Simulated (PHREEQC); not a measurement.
Consider water at 10 °C with 0.00355 mol/kgw HF, 7.4e-05 mol/kgw NaF and 9e-06 mol/kgw H4SiO4. It is in equilibrium with CO2 at log p = -3.4 (atm). Otherwise closed; pH follows from the charge balance.

Equilibrium calculation in PHREEQC: ion-association model, phreeqc.dat.

Give the saturation index SI = log(IAP/K) of Chalcedony (SiO2), Quartz (SiO2), SiO2(a) (SiO2), before anything precipitates. Which could form?

Chalcedony -3.53; Quartz -3.05; SiO2(a) -4.42. All of them are undersaturated. (pH 2.88.)

Away from 25 °C the constants follow the database's enthalpies or fits; those with neither stay at their 25 °C values. SiF6-2 is the database's only silicon fluoride.
